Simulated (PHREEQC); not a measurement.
PHREEQC input (ion-association model, wateq4f.dat):

```
SOLUTION_MASTER_SPECIES
  An  An-  0  An  62.0  # stands for a non-complexing anion
SOLUTION_SPECIES
  An- = An-
    -log_k 0
    -gamma 3.0 0
PHASES
  Fix_H+
    H+ = H+
    -log_k 0
SOLUTION 1
  temp 25
  units mmol/kgw
  pH 7 charge
  Cl 0.0558
  Ba 0.0069
  Cd 0.021
  Na 100
  An 100
END
SELECTED_OUTPUT 1
  -reset false
  -pH true
  -pe true
  -ionic_strength true
  -water true
  -totals Ba Cd Cl Na
  -molalities Hfo_wOH Hfo_wOH2+ Hfo_wO- Hfo_sOH Hfo_sOH2+ Hfo_sO- Hfo_sOCd+ Hfo_wOCd+ Hfo_sOHBa+2 Hfo_wOBa+
  -saturation_indices Cd(OH)2 CdOHCl Halite
USER_PUNCH 1
  -headings sigma psi
  10 PUNCH EDL("sigma", "Hfo"), EDL("psi", "Hfo")
PRINT
  -reset false
USE solution 1
SURFACE 1
  Hfo_wOH 4.04494e-05 600 0.018
  Hfo_sOH 1.01124e-06
EQUILIBRIUM_PHASES 1
  Fix_H+ -4 HAn 10
    -force_equality true
  O2(g) -0.68 10
END
# ... the last block is repeated for the other 12 points of pH, with NaOH or the acid as the point needs
```

Selected output (columns that matter, 12 of 13 rows; pH added in front):

```
pH	mu	Ba	Cd	Na	m_Hfo_wOH	m_Hfo_wOH2+	m_Hfo_wO-	m_Hfo_sOH	m_Hfo_sOH2+	si_Cd(OH)2	si_CdOHCl	si_Halite	sigma	psi
4	0.10022	6.9e-06	2.1e-05	0.1	5.3942e-06	3.5036e-05	1.9026e-08	1.3484e-07	8.7582e-07	-10.761	-8.9999	-7.0591	0.32069	0.14655
4.5	0.10014	6.9e-06	2.0999e-05	0.1	1.0525e-05	2.9839e-05	8.5046e-08	2.629e-07	7.4534e-07	-9.7607	-8.4998	-7.059	0.27249	0.13827
5	0.10011	6.9e-06	2.0993e-05	0.1	1.6491e-05	2.3695e-05	2.6294e-07	4.0945e-07	5.883e-07	-8.7608	-7.9998	-7.059	0.21462	0.12616
5.5	0.1001	6.8999e-06	2.0949e-05	0.1	2.1901e-05	1.7935e-05	6.1268e-07	5.2032e-07	4.2609e-07	-7.7617	-7.5007	-7.059	0.1589	0.11102
6	0.10009	6.8998e-06	2.0715e-05	0.1	2.6051e-05	1.3215e-05	1.1765e-06	4.7166e-07	2.3927e-07	-6.7666	-7.0056	-7.059	0.11206	0.093747
6.5	0.10009	6.8996e-06	2.0217e-05	0.1	2.8821e-05	9.6003e-06	1.9822e-06	1.9479e-07	6.4884e-08	-5.7772	-6.5162	-7.059	0.07553	0.074976
7.5	0.10008	6.8997e-06	1.8066e-05	0.1	2.9566e-05	4.5645e-06	4.3874e-06	6.3988e-09	9.8785e-10	-3.8265	-5.5655	-7.0589	0.027801	0.035577
8	0.10008	6.8996e-06	1.372e-05	0.10001	2.494e-05	1.9571e-06	7.2809e-06	1.6724e-09	1.3123e-10	-2.9472	-5.1861	-7.0588	0.017479	0.023384
8.5	0.10007	6.8994e-06	8.6563e-06	0.10003	1.6934e-05	5.6552e-07	1.1616e-05	6.2909e-10	2.1009e-11	-2.151	-4.8899	-7.0587	0.011558	0.015753
9	0.10008	6.8987e-06	4.899e-06	0.10004	9.6454e-06	1.3684e-07	1.5575e-05	2.6923e-10	3.8195e-12	-1.4105	-4.6493	-7.0585	0.0059267	0.0081705
9.5	0.10011	6.8974e-06	2.7643e-06	0.10008	4.9214e-06	3.0369e-08	1.827e-05	1.2036e-10	7.4276e-13	-0.6992	-4.438	-7.0584	-1.4927e-05	-2.0663e-05
10	0.1002	6.8944e-06	1.8375e-06	0.10017	2.3907e-06	6.5813e-09	1.9895e-05	5.5488e-11	1.5275e-13	-0.0124	-4.2512	-7.0581	-0.0064359	-0.0088609
```
